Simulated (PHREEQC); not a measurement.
Model water analysis in mg/L, 20 °C, pH 4.09, pe 11.9:

| constituent | mg/L |
|---|---|
| Na | 150 |
| K | 5.37 |
| Ca | 731 |
| Mg | 152 |
| Cl | 619 |
| S(6) as SO4 | 1920 |
| Pb | 276 |
| Zn | 76.6 |
| Cu(2) | 3.08 |
| Cd | 2.6 |
| Ba | 2.75 |

Valence states are taken as typed.

All values are PHREEQC results (ion-association model, phreeqc.dat), not measurements.

```csv
quantity,before,after
ionic strength (mol/kgw),0.0748,0.0626
Ca+2 (mol/kgw),0.0135,0.00635
SO4-2 (mol/kgw),0.0120,0.0135
CaSO4 (mol/kgw),0.00480,0.00281
Mg+2 (mol/kgw),0.00436,0.00405
MgSO4 (mol/kgw),0.00192,0.00222
SI of Gypsum (CaSO4:2H2O),+0.04,-0.20
SI of Anglesite (PbSO4),+1.86,+1.90
```

### Question
Name the change that produced these shifts.
A. all concentrations times 2 at the same typed pH
B. temperature from 20 to 10 °C at the same typed pH
C. Ca from 731 to 366 mg/L

### Answer
C, Ca from 731 to 366 mg/L

Precipitation was switched off in this run. Some of these states are supersaturated (in Barite, Anglesite, for instance).
